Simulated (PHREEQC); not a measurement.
PHREEQC input (ion-association model, phreeqc.dat):

```
SOLUTION 1
  temp 25
  units mmol/kgw
  pH 7 charge
  Cl 11.4
  Cu(2) 5.7
  B 1.764
  F 6.8
END
```

Output:

```
Initial solution 1.

-----------------------------Solution composition------------------------------

	Elements           Molality       Moles

	B                 1.764e-03   1.764e-03
	Cl                1.140e-02   1.140e-02
	Cu(2)             5.700e-03   5.700e-03
	F                 6.800e-03   6.800e-03

----------------------------Description of solution----------------------------

                                       pH  =   2.751      Charge balance
                                       pe  =   4.000
    Specific Conductance (µS/cm,  25°C)  = 1976
                        Density (g/cm³)  =   0.99789
                               Volume (L)  =   1.00309
                        Activity of water  =   1.000
                 Ionic strength (mol/kgw)  =   1.876e-02
                       Mass of water (kg)  =   1.000e+00
                 Total alkalinity (eq/kg)  =  -6.800e-03
                       Temperature (°C)  =  25.00
                  Electrical balance (eq)  =   1.873e-15
 Percent error, 100*(Cat-|An|)/(Cat+|An|)  =   0.00
                               Iterations  =   9
                                  Total H  = 1.110197e+02
                                  Total O  = 5.550910e+01

----------------------------Distribution of species----------------------------

                                               Log       Log       Log    mole V
   Species          Molality    Activity  Molality  Activity     Gamma  cm³/mol

   H+              1.990e-03   1.775e-03    -2.701    -2.751    -0.050      0.00
   OH-             6.551e-12   5.701e-12   -11.184   -11.244    -0.060     -3.99
   H2O             5.551e+01   9.996e-01     1.744    -0.000     0.000     18.07
B             1.764e-03
   H3BO3           8.812e-04   8.851e-04    -3.055    -3.053     0.002     39.23
   BF4-            7.110e-04   6.213e-04    -3.148    -3.207    -0.059     (0)
   BF3OH-          1.091e-04   9.537e-05    -3.962    -4.021    -0.059     (0)
   BF2(OH)2-       6.224e-05   5.439e-05    -4.206    -4.265    -0.059     (0)
   BF(OH)3-        3.632e-07   3.174e-07    -6.440    -6.498    -0.059     (0)
   H2BO3-          3.284e-10   2.870e-10    -9.484    -9.542    -0.059     (0)
Cl            1.140e-02
   Cl-             1.130e-02   9.846e-03    -1.947    -2.007    -0.060     18.17
   CuCl+           1.013e-04   8.839e-05    -3.994    -4.054    -0.059      0.74
   CuCl2           4.654e-07   4.674e-07    -6.332    -6.330     0.002     31.02
   CuCl3-          1.871e-11   1.633e-11   -10.728   -10.787    -0.059     (0)
   CuCl4-2         1.362e-15   8.057e-16   -14.866   -15.094    -0.228     (0)
Cu(2)         5.700e-03
   Cu+2            5.536e-03   3.335e-03    -2.257    -2.477    -0.220    -26.31
   CuCl+           1.013e-04   8.839e-05    -3.994    -4.054    -0.059      0.74
   CuF+            6.256e-05   5.467e-05    -4.204    -4.262    -0.059     (0)
   CuCl2           4.654e-07   4.674e-07    -6.332    -6.330     0.002     31.02
   CuOH+           2.153e-08   1.879e-08    -7.667    -7.726    -0.059     (0)
   Cu2(OH)2+2      2.649e-10   1.544e-10    -9.577    -9.811    -0.234     (0)
   Cu(OH)2         2.201e-11   2.211e-11   -10.657   -10.655     0.002     (0)
   CuCl3-          1.871e-11   1.633e-11   -10.728   -10.787    -0.059     (0)
   CuCl4-2         1.362e-15   8.057e-16   -14.866   -15.094    -0.228     (0)
   Cu(OH)3-        8.587e-22   7.504e-22   -21.066   -21.125    -0.059     (0)
   Cu(OH)4-2       1.446e-31   8.433e-32   -30.840   -31.074    -0.234     (0)
F             6.800e-03
   HF              2.387e-03   2.397e-03    -2.622    -2.620     0.002     12.50
   F-              1.035e-03   9.008e-04    -2.985    -3.045    -0.060     -1.22
   BF4-            7.110e-04   6.213e-04    -3.148    -3.207    -0.059     (0)
   BF3OH-          1.091e-04   9.537e-05    -3.962    -4.021    -0.059     (0)
   CuF+            6.256e-05   5.467e-05    -4.204    -4.262    -0.059     (0)
   BF2(OH)2-       6.224e-05   5.439e-05    -4.206    -4.265    -0.059     (0)
   HF2-            9.482e-06   8.286e-06    -5.023    -5.082    -0.059     22.16
   BF(OH)3-        3.632e-07   3.174e-07    -6.440    -6.498    -0.059     (0)
H(0)          4.440e-17
   H2              2.220e-17   2.230e-17   -16.654   -16.652     0.002     28.61
O(0)          0.000e+00
   O2              0.000e+00   0.000e+00   -59.079   -59.077     0.002     30.40

------------------------------Saturation indices-------------------------------

  Phase               SI** log IAP   log K(298 K,   1 atm)

  H2(g)           -13.55    -16.65   -3.10  H2
  H2O(g)           -1.50     -0.00    1.50  H2O
  O2(g)           -56.18    -59.08   -2.89  O2

**For a gas, SI = log10(fugacity). Fugacity = pressure * phi / 1 atm.
  For ideal gases, phi = 1.
```

This is a speciation only: nothing precipitates in the calculation. Complexes and solids missing from the database can't appear. Real BF4- forms and hydrolyses slowly; the run takes it at equilibrium. Rows of some solids may be left out of the saturation table. The pe isn't typed and stays at its default of 4, so the indices of metals, sulfur and redox gases mean little. The printed conductance leaves out ions that have no diffusion coefficient in the database.
